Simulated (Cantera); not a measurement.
Input: 1 mol SiC, 0.24 mol CO2, a varied amount of H2, at 10000 Pa.

Equilibrium computed with Cantera from the NASA thermochemical tables; the gas is ideal and each condensed phase is pure. Candidate condensed phases: C, C6H6, C7H8, C8H18, H2O, Si, SiC, SiO2; 123 gas species. Mutual solubility and eutectic melting of coexisting phases are not modelled. The tables hold silica as quartz up to 1696 K and as liquid above; real silica turns to tridymite and cristobalite and melts near 1996 K. Rates play no part.

What condenses at these points (T in °C, n(H2) in mol): (1475, 580); (1325, 580); (1525, 94); (1025, 25); (1125, 25); (925, 580)?


| T (°C) | n(H2) in mol | condensed phases | Si condensed (%) |
|---|---|---|---|
| 1475 | 580 | SiC | 87.4 |
| 1325 | 580 | SiC | 87.5 |
| 1525 | 94 | SiC | 87.9 |
| 1025 | 25 | C + SiC + SiO2 | 100.0 |
| 1125 | 25 | SiC + SiO2 | 99.8 |
| 925 | 580 | SiC + SiO2 | 100.0 |
